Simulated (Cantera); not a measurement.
Predominance diagram of Fe at 1277 °C against the partial pressures of O2 and SO2 (log10, bar). Standard-state values (1 bar) from the NASA 1993 polynomials, evaluated with Cantera. Candidates: Fe(γ), FeO(s), FeS(l), Fe2O3(s), Fe3O4(s). Only these pure phases compete in this equilibrium. FeO, FeS: taken at fixed stoichiometry.

```
log p(SO2) \ log p(O2)
        columns: -20, -18.6, -17.2, -15.8, -14.4, -13, -11.6, -10.2, -8.8, -7.4, -6, -4.6, -3.2, -1.8, -0.4, 1
      0  A A A A A A A A B C D D D D E E
     -1  A A A A A A A A B C D D D D E E
     -2  A A A A A A A B C C D D D D E E
     -3  A A A A A A B B C C D D D D E E
     -4  A A A A A A B C C C D D D D E E
     -5  A A A A A B B C C C D D D D E E
     -6  A A A A B B F C C C D D D D E E
     -7  A A A B B F F C C C D D D D E E
     -8  A A A B B F F C C C D D D D E E
     -9  A A B B F F F C C C D D D D E E
    -10  A B B F F F F C C C D D D D E E
    -11  A B B F F F F C C C D D D D E E
    -12  B B F F F F F C C C D D D D E E
```

A: out of reach (another gas would pass 10 bar, or a non-metal would condense); B: FeS(l); C: FeO(s); D: Fe3O4(s); E: Fe2O3(s); F: Fe(γ).
